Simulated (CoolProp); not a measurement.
The fluid at 298.15 K and 3.61 MPa (liquid) is heated at constant pressure to 431.6 K. The same conditions are run with several fluids, on thermodynamics alone (safety and materials aside).

Values from CoolProp's reference Helmholtz-energy equation of state of each fluid (R407C: Lemmon 2003; carbonyl sulfide: Lemmon 2006; dimethyl carbonate: Zhou 2011; R1123: Akasaka 2020; R1336mzz(Z): McLinden 2020). Blends and air are pseudo-pure fits.

| fluid | heat (kJ/kg) | final phase | final density (kg/m³) |
|---|---|---|---|
| R407C | 303 | gas | 102 |
| carbonyl sulfide | 338 | gas | (withheld) |
| dimethyl carbonate | (withheld) | liquid | (withheld) |
| R1123 | 278 | gas | 92.6 |
| R1336mzz(Z) | (withheld) | liquid | 908 |

Problem. Fill in the missing entries.

Solution. 
- carbonyl sulfide, final density (kg/m³): 70.0
- dimethyl carbonate, heat (kJ/kg): 262
- dimethyl carbonate, final density (kg/m³): 877
- R1336mzz(Z), heat (kJ/kg): 183
